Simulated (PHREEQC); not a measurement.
PHREEQC input (ion-association model, phreeqc.dat):

```
SOLUTION 1
  temp 25
  units mol/kgw
  pH 7 charge
  P 0.0012
  S(6) 0.00028
  Na 0.11056
  Cl 0.11
END
```

Output (species under 1e-10 mol/kgw left out):

```
Initial solution 1.

-----------------------------Solution composition------------------------------

	Elements           Molality       Moles

	Cl                1.100e-01   1.100e-01
	Na                1.106e-01   1.106e-01
	P                 1.200e-03   1.200e-03
	S(6)              2.800e-04   2.800e-04

----------------------------Description of solution----------------------------

                                       pH  =   3.051      Charge balance
                                       pe  =   4.000
    Specific Conductance (µS/cm,  25°C)  = 11867
                        Density (g/cm³)  =   1.00166
                               Volume (L)  =   1.00491
                        Activity of water  =   0.996
                 Ionic strength (mol/kgw)  =   1.118e-01
                       Mass of water (kg)  =   1.000e+00
                 Total alkalinity (eq/kg)  =  -1.200e-03
                       Temperature (°C)  =  25.00
                  Electrical balance (eq)  =  -1.354e-15
 Percent error, 100*(Cat-|An|)/(Cat+|An|)  =  -0.00
                               Iterations  =   9
                                  Total H  = 1.110160e+02
                                  Total O  = 5.551214e+01

----------------------------Distribution of species----------------------------

                                               Log       Log       Log    mole V
   Species          Molality    Activity  Molality  Activity     Gamma  cm³/mol

   H+              1.082e-03   8.884e-04    -2.966    -3.051    -0.086      0.00
   H2O             5.551e+01   9.962e-01     1.744    -0.002     0.000     18.07
Cl            1.100e-01
   Cl-             1.100e-01   8.344e-02    -0.959    -1.079    -0.120     18.36
Na            1.106e-01
   Na+             1.105e-01   8.606e-02    -0.957    -1.065    -0.109     -1.07
   NaSO4-          4.481e-05   3.502e-05    -4.349    -4.456    -0.107     16.48
   NaHPO4-         1.280e-08   1.000e-08    -7.893    -8.000    -0.107     41.55
P             1.200e-03
   H2PO4-          1.091e-03   8.527e-04    -2.962    -3.069    -0.107     33.62
   H3PO4           1.087e-04   1.115e-04    -3.964    -3.953     0.011     47.41
   HPO4-2          1.643e-07   5.959e-08    -6.784    -7.225    -0.440      7.85
   NaHPO4-         1.280e-08   1.000e-08    -7.893    -8.000    -0.107     41.55
S(6)          2.800e-04
   SO4-2           2.261e-04   8.120e-05    -3.646    -4.090    -0.445     15.66
   NaSO4-          4.481e-05   3.502e-05    -4.349    -4.456    -0.107     16.48
   HSO4-           9.050e-06   7.014e-06    -5.043    -5.154    -0.111     40.55

------------------------------Saturation indices-------------------------------

  Phase               SI** log IAP   log K(298 K,   1 atm)

  H2(g)           -14.15    -17.25   -3.10  H2
  H2O(g)           -1.50     -0.00    1.50  H2O
  Halite           -3.71     -2.14    1.57  NaCl
  O2(g)           -54.99    -57.88   -2.89  O2

**For a gas, SI = log10(fugacity). Fugacity = pressure * phi / 1 atm.
  For ideal gases, phi = 1.
```

This is a speciation only: nothing precipitates in the calculation. Complexes and solids missing from the database can't appear. Rows of some solids may be left out of the saturation table. The pe isn't typed and stays at its default of 4, so the indices of metals, sulfur and redox gases mean little.
